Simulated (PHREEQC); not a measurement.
## Arsenic or selenium liquor: speciation

A solution holds 2.5 mmol/kgw NaAsO2, 82 mmol/kgw H3PO4 and 0.2 mmol/kgw ZnSO4, at 25 °C. Closed to the air; pH follows from the charge balance.

All values are PHREEQC results (ion-association model, wateq4f.dat), not measurements.

```yaml
pH: 1.72
ionic_strength: 0.0247 mol/kgw
total_alkalinity: -79.5 meq/kg
```

| species | molality | activity | log γ |
|---|---|---|---|
| H3PO4 | 0.0579 | 0.0582 | 0.002 |
| H2PO4- | 0.0241 | 0.0209 | -0.063 |
| H+ | 0.0215 | 0.0189 | -0.055 |
| Na+ | 0.00250 | 0.00215 | -0.065 |
| H3AsO3 | 0.00247 | 0.00249 | 0.002 |
| Zn+2 | 0.000199 | 0.000113 | -0.245 |
| HSO4- | 0.000107 | 9.25e-5 | -0.065 |

Precipitation was switched off in this run. H3PO4, which wateq4f.dat lacks, is added to it with the constant of phreeqc.dat. The database has no phosphate complexes of Zn.
